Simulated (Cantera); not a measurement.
What does this Cantera script print?

```python
import numpy as np
import cantera as ct

gas_names = """
    HCL H2
""".split()
cond_names = """
    Pb(cr) Pb(L) PbCL2(s) PbCL2(L)
""".split()


# ... load() reads the species with a 1 bar reference pressure and builds the phases ...
species = {s.name: s for s in load("nasa_gas.yaml", gas_names) + load("nasa_condensed.yaml", cond_names)}
# Each term lists the table entries of one substance; the one whose range holds T is used.
reactions = {
    'Pb + 2 HCl(g) = H2(g) + PbCl2':
        [(-1, ['Pb(cr)', 'Pb(L)']), (-2, ['HCL']), (1, ['H2']), (1, ['PbCL2(s)', 'PbCL2(L)'])],
}


def pick(names, T):
    return next(species[n] for n in names if species[n].thermo.min_temp <= T <= species[n].thermo.max_temp)


results = []
for label, terms in reactions.items():
    print(label)
    print("     T/K   dH/kJ  dS/(J/K)   dG/kJ   log10 K")
    for T in [300, 1300, 1325, 1350, 1375, 1400, 1425, 1450]:
        used = [(nu, pick(names, T)) for nu, names in terms]
        dH = sum(nu * s.thermo.h(T) for nu, s in used) / 1e6
        dS = sum(nu * s.thermo.s(T) for nu, s in used) / 1e3
        dG = dH - T * dS / 1e3
        logK = -dG * 1e6 / (ct.gas_constant * T * np.log(10))
        results.append((label, T, dH, dS, dG, logK, [s.name for _, s in used]))
        print(f"{T:8g} {dH:8.1f} {dS:8.1f} {dG:8.1f} {logK:8.2f}")
```

It prints:

```
Pb + 2 HCl(g) = H2(g) + PbCl2
     T/K   dH/kJ  dS/(J/K)   dG/kJ   log10 K
     300   -174.8   -171.8   -123.2    21.45
    1300   -119.9   -102.7     13.6    -0.55
    1325   -118.7   -101.8     16.1    -0.64
    1350   -117.5   -100.9     18.7    -0.72
    1375   -116.3   -100.0     21.2    -0.80
    1400   -115.2    -99.2     23.7    -0.88
    1425   -114.0    -98.3     26.1    -0.96
    1450   -112.8    -97.5     28.6    -1.03
```

Cantera with NASA thermochemical tables; ideal gases at 1 bar, condensed phases pure. Condensed species are held in their standard states even where they would react or evaporate.
